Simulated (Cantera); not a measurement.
Charge: 1 mol SiC, 0.36 mol O₂, 550 mol N₂.

Method: chemical equilibrium by Gibbs-energy minimisation in Cantera with the NASA 1993 tables (ideal gas, pure condensed phases). Candidate condensed phases: C, Si, SiC, SiO₂, Si₂N₂O, Si₃N₄; 34 gas species. N₂ is the only nitrogen source here; it is nearly inert below about 1500 K, so the nitride shown seldom forms there in practice. Mutual solubility and eutectic melting of coexisting phases are not modelled. Rates play no part.

**Question.** What condenses at these points (T in K, P in Pa): (1923, 1000000); (1848, 10000); (1923, 1); (1623, 100000); (2223, 10000); (1923, 100000); (1473, 1000000); (1773, 10)?

**Answer.** 
```tsv
T (K)	P in Pa	condensed phases	Si condensed (%)
1923	1000000	C + Si₃N₄	99.6
1848	10000	SiC + Si₃N₄	67.1
1923	1	C	0.0
1623	100000	C + Si₂N₂O + Si₃N₄	99.9
2223	10000	SiC	24.2
1923	100000	SiC + Si₃N₄	93.1
1473	1000000	C + Si₂N₂O	100.0
1773	10	SiC	29.6
```
